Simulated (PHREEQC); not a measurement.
# Spent oxide etchant

Consider water at 45 °C with 0.0013 mol HF, 0.0014 mol H2SiF6, 0.14 mol H3BO3 and 6.4e-05 mol HCl per kg of water. Closed to the air; pH follows from the charge balance.

Equilibrium calculation in PHREEQC: ion-association model, phreeqc.dat.

Task: Give the saturation index SI = log(IAP/K) of Quartz (SiO2), SiO2(a) (SiO2), Chalcedony (SiO2), before anything precipitates. Which could form?

Result: Quartz +0.85; SiO2(a) -0.29; Chalcedony +0.48. Supersaturated: Quartz, Chalcedony. (pH 2.55.)

Away from 25 °C the constants follow the database's enthalpies or fits; those with neither stay at their 25 °C values. SiF6-2 is the database's only silicon fluoride. Real BF4- forms and hydrolyses slowly; the run takes it at equilibrium.

A positive SI says that a solid can form, not how fast.
